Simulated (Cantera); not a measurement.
## Dilute partial oxidation

An isothermal, constant-pressure homogeneous reactor starts with 0.485 % CH2O, 0.505 % O2, 99.0 % N2, at 1423 K and 750 Torr.

Model: GRI-Mech 3.0 (53 species, 325 reactions), integrated in Cantera.

```json
[
 {"t (s)": "2.00e-6", "x CH2O": "0.00485", "x O2": "0.00505", "x O": "2.83e-10", "x H2O2": "2.18e-10", "x HO2": "3.54e-8"},
 {"t (s)": "9.22e-6", "x CH2O": "0.00485", "x O2": "0.00505", "x O": "2.70e-9", "x H2O2": "4.70e-9", "x HO2": "2.02e-7"},
 {"t (s)": "4.25e-5", "x CH2O": "0.00484", "x O2": "0.00505", "x O": "1.09e-8", "x H2O2": "8.19e-8", "x HO2": "1.39e-6"},
 {"t (s)": "0.000196", "x CH2O": "0.00463", "x O2": "0.00501", "x O": "1.58e-7", "x H2O2": "1.85e-6", "x HO2": "2.16e-5"},
 {"t (s)": "0.000904", "x CH2O": "3.79e-11", "x O2": "0.00256", "x O": "0.000674", "x H2O2": "5.67e-8", "x HO2": "6.44e-7"},
 {"t (s)": "0.00417", "x CH2O": "7.02e-12", "x O2": "0.00110", "x O": "0.000235", "x H2O2": "3.45e-8", "x HO2": "2.82e-7"},
 {"t (s)": "0.0192", "x CH2O": "<1e-12", "x O2": "0.000497", "x O": "3.65e-5", "x H2O2": "1.06e-8", "x HO2": "1.16e-7"},
 {"t (s)": "0.0885", "x CH2O": "<1e-12", "x O2": "0.000280", "x O": "6.00e-6", "x H2O2": "2.32e-9", "x HO2": "4.63e-8"},
 {"t (s)": "0.408", "x CH2O": "<1e-12", "x O2": "0.000213", "x O": "1.04e-6", "x H2O2": "4.53e-10", "x HO2": "1.28e-8"},
 {"t (s)": "1.88", "x CH2O": "<1e-12", "x O2": "0.000198", "x O": "1.73e-7", "x H2O2": "7.92e-11", "x HO2": "1.83e-9"},
 {"t (s)": "8.68", "x CH2O": "<1e-12", "x O2": "0.000196", "x O": "3.44e-8", "x H2O2": "1.59e-11", "x HO2": "2.52e-10"},
 {"t (s)": "40.0", "x CH2O": "<1e-12", "x O2": "0.000196", "x O": "1.91e-8", "x H2O2": "8.87e-12", "x HO2": "1.29e-10"}
]
```
x: mole fraction; the columns are a selection and need not sum to one.

Equilibrium at this temperature and pressure: CH2O <1e-12, O2 0.000184, O 1.84e-8, H2O2 8.56e-12, HO2 1.22e-10 (gas phase only).
